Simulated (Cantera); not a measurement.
Standard-state values (1 bar) from the NASA 1993 polynomials, evaluated with Cantera. Values are per mole of reaction as written; species without (g) are pure solids or liquids, kept so even where they would boil at 1 bar. ZrN: taken at fixed stoichiometry.

Between 1323 and 1523 K, where is each reaction favourable under standard conditions?
- Zr + NH3(g) → ZrN + 3 H(g)


- Zr + NH3(g) → ZrN + 3 H(g): ΔG° is 98 kJ at 1323 K and 58 kJ at 1523 K; it stays positive (K < 1). ΔH° is 370 kJ and ΔS° 205 J/K at 1523 K.
